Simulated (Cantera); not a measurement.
A perfectly stirred reactor is fed with CH₄ : O₂ : N₂ = 0.0057 : 0.0025 : 1 (molar parts), at 6.40 bar; it is held at 1300 K, and followed from long to short residence time.

Cantera simulation using GRI-Mech 3.0 (53 species, 325 reactions); the numbers are that mechanism's predictions, not measurements.

Q: What does this change do: temperature 1300 to 1500 K?

A: 
| quantity | before | after |
|---|---|---|
| x(CH₄) at τ = 8.50 s | 0.00316 | 0.00118 |
| x(O₂) at τ = 8.50 s | 0.000208 | 1.32e-5 |
| x(NO) at τ = 8.50 s | 1.69e-10 | 1.82e-9 |
| x(CH₂O) at τ = 8.50 s | 1.54e-6 | 4.67e-8 |
| x(H₂O₂) at τ = 8.50 s | 9.44e-11 | 6.74e-12 |
| x(CH₄) at τ = 0.240 s | 0.00531 | 0.00269 |
| x(O₂) at τ = 0.240 s | 0.00229 | 0.000331 |
| x(NO) at τ = 0.240 s | 3.26e-12 | 6.15e-9 |
| x(CH₂O) at τ = 0.240 s | 1.38e-5 | 1.95e-6 |
| x(H₂O₂) at τ = 0.240 s | 3.12e-10 | 1.06e-10 |

Q: What does this change do: N2 1 to 0.68 parts?

A: 
```tsv
quantity	before	after
x(CH₄) at τ = 8.50 s	0.00316	0.00460
x(O₂) at τ = 8.50 s	0.000208	0.000241
x(NO) at τ = 8.50 s	1.69e-10	1.32e-10
x(CH₂O) at τ = 8.50 s	1.54e-6	1.91e-6
x(H₂O₂) at τ = 8.50 s	9.44e-11	1.64e-10
x(CH₄) at τ = 0.240 s	0.00531	0.00728
x(O₂) at τ = 0.240 s	0.00229	0.00299
x(NO) at τ = 0.240 s	3.26e-12	1.97e-11
x(CH₂O) at τ = 0.240 s	1.38e-5	2.31e-5
x(H₂O₂) at τ = 0.240 s	3.12e-10	1.15e-9
```

Q: What does this change do: temperature 1300 to 1350 K?

A: 
| quantity | before | after |
|---|---|---|
| x(CH₄) at τ = 8.50 s | 0.00316 | 0.00277 |
| x(O₂) at τ = 8.50 s | 0.000208 | 0.000114 |
| x(NO) at τ = 8.50 s | 1.69e-10 | 3.57e-10 |
| x(CH₂O) at τ = 8.50 s | 1.54e-6 | 7.04e-7 |
| x(H₂O₂) at τ = 8.50 s | 9.44e-11 | 4.73e-11 |
| x(CH₄) at τ = 0.240 s | 0.00531 | 0.00422 |
| x(O₂) at τ = 0.240 s | 0.00229 | 0.00146 |
| x(NO) at τ = 0.240 s | 3.26e-12 | 2.07e-10 |
| x(CH₂O) at τ = 0.240 s | 1.38e-5 | 1.17e-5 |
| x(H₂O₂) at τ = 0.240 s | 3.12e-10 | 4.59e-10 |
